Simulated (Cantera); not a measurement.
Cantera run, input and output.

```python
import numpy as np
import cantera as ct

gas = ct.Solution("gri30.yaml")


def delay(T, t_max=10):
    gas.TPX = T, 120000, {'C2H4': 1, 'O2': 3.3, 'N2': 12.4}
    reactor = ct.IdealGasReactor(gas, clone=False)
    net = ct.ReactorNet([reactor])
    net.rtol, net.atol = 1e-8, 1e-16
    while net.time < t_max:
        t_old, T_old = net.time, reactor.T
        net.step()
        if reactor.T > T + 400:  # ignition: a rise of 400 K
            return t_old + (T + 400 - T_old) / (reactor.T - T_old) * (net.time - t_old)
    return np.nan


taus = []
for T in [1150, 1225, 1300, 1375, 1450]:
    taus.append(delay(T))
    print(f"T0 = {T:6g} K   tau = {taus[-1]:.4e} s")

# d ln(tau) / d ln(k), from doubling and halving each rate constant
T, sens = 1375, []
for i in range(gas.n_reactions):
    gas.set_multiplier(2.0, i)
    up = delay(T)
    gas.set_multiplier(0.5, i)
    down = delay(T)
    gas.set_multiplier(1.0, i)
    sens.append((np.log(up / down) / np.log(4.0), gas.reaction(i).equation))
sens.sort(key=lambda x: -abs(x[0]))
print(f"sensitivities at {T} K")
for s, eq in sens[:10]:
    print(f"{s:8.3f}  {eq}")
```

Result:

```
T0 =   1150 K   tau = 1.5786e-03 s
T0 =   1225 K   tau = 2.4421e-04 s
T0 =   1300 K   tau = 9.1282e-05 s
T0 =   1375 K   tau = 5.1073e-05 s
T0 =   1450 K   tau = 3.3456e-05 s
sensitivities at 1375 K
  -0.695  C2H3 + O2 <=> CH2CHO + O
  -0.660  C2H4 + O <=> CH2CHO + H
   0.585  C2H4 + O <=> CH3 + HCO
   0.541  C2H3 + O2 <=> CH2O + HCO
  -0.529  H + O2 <=> O + OH
  -0.188  C2H4 + OH <=> C2H3 + H2O
  -0.162  HCO + M <=> CO + H + M
   0.150  HCO + O2 <=> CO + HO2
  -0.133  CH2CO + H (+M) <=> CH2CHO (+M)
   0.076  C2H3 + O2 <=> C2H2 + HO2
```

Cantera simulation using GRI-Mech 3.0 (53 species, 325 reactions); the numbers are that mechanism's predictions, not measurements. GRI-Mech 3.0 was tuned for natural gas; its chemistry of ethylene as a main component is partial and can be far from experiment.
